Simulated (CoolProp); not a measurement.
2000 sccm (0 °C, 1 atm) of nitrogen bubbles through liquid acetone at 274.8 K and leaves saturated at a total pressure of 0.0603 MPa (ideal gas phase). Each further row changes one setting.

Values from CoolProp's reference Helmholtz-energy equation of state, Lemmon 2006. It is a short technical equation, of lower accuracy than the large ones.

```json
[
 {"case": "as stated", "vapour pressure (kPa)": "10.1", "mole fraction of vapour": "0.168", "delivery (mg/min)": "1050", "delivery (sccm)": "404", "change of delivery for a bath 1 K warmer (%)": "6.5"},
 {"case": "bath temperature 279.8 K", "vapour pressure (kPa)": "13.1", "mole fraction of vapour": "0.217", "delivery (mg/min)": "1440", "delivery (sccm)": "555", "change of delivery for a bath 1 K warmer (%)": "6.6"},
 {"case": "total pressure 0.121 MPa", "vapour pressure (kPa)": "10.1", "mole fraction of vapour": "0.0838", "delivery (mg/min)": "474", "delivery (sccm)": "183", "change of delivery for a bath 1 K warmer (%)": "5.9"}
]
```
